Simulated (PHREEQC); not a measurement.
PHREEQC input (ion-association model, wateq4f.dat):

```
SOLUTION 1
  temp 25
  units mmol/kgw
  pH 7 charge
  F 30.8
  Si 1.3
  As(5) 3.2
SOLUTION 2
  temp 25
  units mmol/kgw
  pH 7 charge
  Li 5.9
  C(4) 0.021
END
SELECTED_OUTPUT 1
  -reset false
  -pH true
  -pe true
  -ionic_strength true
  -water true
  -totals As C F Li Si As(3) As(5) C(-4) C(4)
  -molalities H+ H3AsO4 CO3-2 F- Li+ H4SiO4 H3SiO4- H2SiO4-2 CO2 HCO3-
    O2 OH- SiF6-2 HF HF2- H2AsO3- HAsO3-2 AsO3-3 H4AsO3+ H2AsO4-
    HAsO4-2 AsO4-3 H3AsO3 H2F2
  -saturation_indices Chalcedony
PRINT
  -reset false
MIX 1
  1 1
  2 0
EQUILIBRIUM_PHASES 1
  O2(g) -0.68 10
END
# ... the last block is repeated for the other 10 points of share of solution B
```

Selected output (columns that matter, 11 of 11 rows; share of solution B added in front):

```
share of solution B	pH	mu	As	C	F	Li	Si	m_H+	m_H3AsO4	m_CO3-2	m_F-	m_Li+	m_H4SiO4	si_Chalcedony
0	2.2194	0.0078528	0.0032	0	0.0308	0	0.0013	0.0065528	0.0016727	0	0.0022636	0	5.8769e-09	-4.6782
0.1	2.2798	0.0074523	0.00288	2.1e-06	0.02772	0.00058999	0.00117	0.0056923	0.0014069	2.2609e-18	0.0023209	0.00058999	7.9043e-09	-4.5496
0.2	2.3498	0.0070562	0.0025599	4.1999e-06	0.024639	0.00118	0.00104	0.0048362	0.0011493	6.1908e-18	0.0023912	0.00118	1.1139e-08	-4.4007
0.3	2.4329	0.0066674	0.0022399	6.2998e-06	0.021559	0.0017699	0.00090997	0.0039874	0.00090226	1.3497e-17	0.0024801	0.0017699	1.6741e-08	-4.2238
0.4	2.5344	0.0062904	0.0019199	8.3996e-06	0.018479	0.0023599	0.00077997	0.0031505	0.00066926	2.8481e-17	0.0025958	0.0023599	2.7665e-08	-4.0058
0.5	2.664	0.0059331	0.0015999	1.0499e-05	0.015399	0.0029498	0.00064997	0.0023333	0.00045542	6.4136e-17	0.0027519	0.0029498	5.3341e-08	-3.7207
0.6	2.8412	0.0056086	0.0012799	1.2599e-05	0.012319	0.0035398	0.00051997	0.001549	0.00026826	1.7268e-16	0.0029699	0.0035398	1.3747e-07	-3.3096
0.7	3.1174	0.005338	0.00095993	1.4699e-05	0.0092393	0.0041297	0.00038997	0.0008189	0.00011836	7.1368e-16	0.0032846	0.0041297	7.1319e-07	-2.5947
0.8	3.7355	0.0051322	0.00063995	1.6799e-05	0.0061595	0.0047196	0.00025998	0.00019709	2.0997e-05	1.3947e-14	0.0038525	0.0047196	4.4792e-05	-0.7968
0.9	11.089	0.0058346	0.00031998	1.8899e-05	0.0030798	0.0053097	0.00012999	8.7548e-12	3.1194e-17	1.6623e-05	0.0030798	0.0053097	6.2213e-06	-1.654
1	11.731	0.0059204	0	2.1e-05	0	0.0059	0	1.9981e-12	0	2.0365e-05	0	0.0059	0	-1000
```

wateq4f.dat counts part of the HF as a dimer, H2F2, which phreeqc.dat doesn't know; its constant is uncertain. SiF6-2 is the database's only silicon fluoride.
